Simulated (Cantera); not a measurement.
# Stirred combustor or abatement burner

A perfectly stirred reactor is fed with C2H6 : O2 : N2 = 1 : 4.2 : 21.6 (molar parts), at 1000000 Pa; it is adiabatic with a 650 K inlet, and is followed from long to short residence time, starting on the burning branch (τ in s: 0.23, 0.077, 0.026, 0.009, 0.0031, 0.0011, 0.00036, 0.00012, 4.2e-05).

Computed with Cantera and GRI-Mech 3.0 (53 species, 325 reactions).

```json
[
 {"τ (s)": "0.23", "T (K)": "2055", "x C2H6": "5.12e-8", "x O2": "0.0252", "x H2O2": "1.25e-7", "x CH2O": "5.13e-8", "x N2O": "5.78e-7", "x NO": "0.000772"},
 {"τ (s)": "0.077", "T (K)": "2055", "x C2H6": "1.48e-7", "x O2": "0.0254", "x H2O2": "1.32e-7", "x CH2O": "1.45e-7", "x N2O": "6.19e-7", "x NO": "0.000390"},
 {"τ (s)": "0.026", "T (K)": "2054", "x C2H6": "4.14e-7", "x O2": "0.0256", "x H2O2": "1.49e-7", "x CH2O": "3.74e-7", "x N2O": "7.25e-7", "x NO": "0.000203"},
 {"τ (s)": "0.0090", "T (K)": "2050", "x C2H6": "1.07e-6", "x O2": "0.0258", "x H2O2": "1.87e-7", "x CH2O": "8.51e-7", "x N2O": "9.51e-7", "x NO": "0.000124"},
 {"τ (s)": "0.0031", "T (K)": "2041", "x C2H6": "2.61e-6", "x O2": "0.0261", "x H2O2": "2.59e-7", "x CH2O": "1.78e-6", "x N2O": "1.31e-6", "x NO": "8.89e-5"},
 {"τ (s)": "0.0011", "T (K)": "2026", "x C2H6": "5.96e-6", "x O2": "0.0268", "x H2O2": "3.75e-7", "x CH2O": "3.63e-6", "x N2O": "1.63e-6", "x NO": "7.02e-5"},
 {"τ (s)": "0.00036", "T (K)": "1998", "x C2H6": "1.44e-5", "x O2": "0.0283", "x H2O2": "5.63e-7", "x CH2O": "8.49e-6", "x N2O": "1.71e-6", "x NO": "5.46e-5"},
 {"τ (s)": "0.00012", "T (K)": "1950", "x C2H6": "3.60e-5", "x O2": "0.0311", "x H2O2": "8.33e-7", "x CH2O": "2.20e-5", "x N2O": "1.53e-6", "x NO": "4.02e-5"},
 {"τ (s)": "4.2e-5", "T (K)": "1863", "x C2H6": "0.000111", "x O2": "0.0372", "x H2O2": "1.26e-6", "x CH2O": "6.78e-5", "x N2O": "1.16e-6", "x NO": "2.18e-5"}
]
```
x: mole fraction; the columns are a selection and need not sum to one.
